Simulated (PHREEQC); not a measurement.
Dissolve 0.0027 mol/kgw ZnSO4, 0.00074 mol/kgw NaCl and 3.5e-05 mol/kgw MnSO4 at 25 °C. Closed to the air; pH follows from the charge balance.

Model: ion-association model, wateq4f.dat, run in PHREEQC.

**Question.** Give the saturation index SI = log(IAP/K) of Goslarite (ZnSO4:7H2O), Zn(OH)2-e (Zn(OH)2), Zincite(c) (ZnO), Zn(OH)2-a (Zn(OH)2), before anything precipitates. Which could form?

**Answer.** Goslarite -3.70; Zn(OH)2-e -2.50; Zincite(c) -2.14; Zn(OH)2-a -3.45. All of them are undersaturated. (pH 5.91.)
